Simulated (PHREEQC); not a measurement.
Consider water at 38 °C with 1.2 mmol/kgw CdCl2, 1.1 mmol/kgw H2SO4 and 50 mmol/kgw Na2SO4. Closed to the air; pH follows from the charge balance.

Model: ion-association model, wateq4f.dat, run in PHREEQC.

### Question
Give the saturation index SI = log(IAP/K) of Mirabilite (Na2SO4:10H2O), Halite (NaCl), before anything precipitates. Which could form?

### Answer
Mirabilite -3.64; Halite -5.52. All of them are undersaturated. (pH 3.22.)

Constants without temperature data keep their 25 °C values here.
